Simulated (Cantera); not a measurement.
A Cantera script and what it prints.

```python
import numpy as np
import cantera as ct

gas_names = """
    F O3
""".split()
cond_names = """
    SrO(s) SrO(L) SrF2(s) SrF2(L)
""".split()


# ... load() reads the species with a 1 bar reference pressure and builds the phases ...
species = {s.name: s for s in load("nasa_gas.yaml", gas_names) + load("nasa_condensed.yaml", cond_names)}
# Each term lists the table entries of one substance; the one whose range holds T is used.
reactions = {
    '3 SrO + 6 F(g) = O3(g) + 3 SrF2':
        [(-3, ['SrO(s)', 'SrO(L)']), (-6, ['F']), (1, ['O3']), (3, ['SrF2(s)', 'SrF2(L)'])],
}


def pick(names, T):
    return next(species[n] for n in names if species[n].thermo.min_temp <= T <= species[n].thermo.max_temp)


results = []
for label, terms in reactions.items():
    print(label)
    print("     T/K   dH/kJ  dS/(J/K)   dG/kJ   log10 K")
    for T in [300, 998, 1148, 1298, 1448, 1598, 1748, 1898, 2048, 2198, 2348]:
        used = [(nu, pick(names, T)) for nu, names in terms]
        dH = sum(nu * s.thermo.h(T) for nu, s in used) / 1e6
        dS = sum(nu * s.thermo.s(T) for nu, s in used) / 1e3
        dG = dH - T * dS / 1e3
        logK = -dG * 1e6 / (ct.gas_constant * T * np.log(10))
        results.append((label, T, dH, dS, dG, logK, [s.name for _, s in used]))
        print(f"{T:8g} {dH:8.1f} {dS:8.1f} {dG:8.1f} {logK:8.2f}")
```

Result:

```
3 SrO + 6 F(g) = O3(g) + 3 SrF2
     T/K   dH/kJ  dS/(J/K)   dG/kJ   log10 K
     300  -2210.6   -633.1  -2020.6   351.82
     998  -2212.3   -639.7  -1573.9    82.38
    1148  -2208.9   -636.5  -1478.2    67.26
    1298  -2198.0   -627.7  -1383.3    55.66
    1448  -2177.5   -612.8  -1290.2    46.54
    1598  -2151.3   -595.6  -1199.5    39.21
    1748  -2130.4   -583.0  -1111.3    33.21
    1898  -2033.8   -528.0  -1031.7    28.39
    2048  -2026.2   -524.2   -952.8    24.30
    2198  -2018.5   -520.5   -874.4    20.78
    2348  -2010.8   -517.1   -796.6    17.72
```

Source: NASA polynomial tables (part measured, part estimated), evaluated in Cantera. Condensed species are held in their standard states even where they would react or evaporate.
